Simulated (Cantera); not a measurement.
An adiabatic, constant-pressure homogeneous reactor starts with C2H4 : O2 : N2 = 1 : 5.66 : 67.9 (molar parts), equivalence ratio 0.53, at 1625 K and 450000 Pa. Integrator tolerance rtol = 1e-08.

Cantera simulation using GRI-Mech 3.0 (53 species, 325 reactions); the numbers are that mechanism's predictions, not measurements. GRI-Mech 3.0 was tuned for natural gas; its chemistry of ethylene as a main component is partial and can be far from experiment.

```tsv
quantity	before	after
time of steepest temperature rise	12.9 µs	10.7 µs
temperature at 6.00 s	2093 K	2372 K
equilibrium temperature	2093 K	2372 K
x(C2H4) at 6.00 s	<1e-12 (gas-phase equilibrium <1e-12)	<1e-12 (gas-phase equilibrium <1e-12)
x(O2) at 6.00 s	0.0334 (gas-phase equilibrium 0.0334)	1.38e-5 (gas-phase equilibrium 1.38e-5)
x(O) at 6.00 s	0.000115 (gas-phase equilibrium 0.000115)	1.31e-5 (gas-phase equilibrium 1.31e-5)
x(C2H6) at 6.00 s	<1e-12 (gas-phase equilibrium <1e-12)	<1e-12 (gas-phase equilibrium <1e-12)
x(CH2O) at 6.00 s	<1e-12 (gas-phase equilibrium <1e-12)	1.77e-9 (gas-phase equilibrium 1.77e-9)
x(N2O) at 6.00 s	5.35e-7 (gas-phase equilibrium 5.35e-7)	1.89e-8 (gas-phase equilibrium 1.89e-8)
```

Q: Name the change that produced these shifts.
A. pressure from 450000 Pa to 2100000 Pa
B. initial temperature 1625 to 1450 K
C. C2H4 1 to 2.8 parts
D. constant volume in place of constant pressure

A: C, C2H4 1 to 2.8 parts
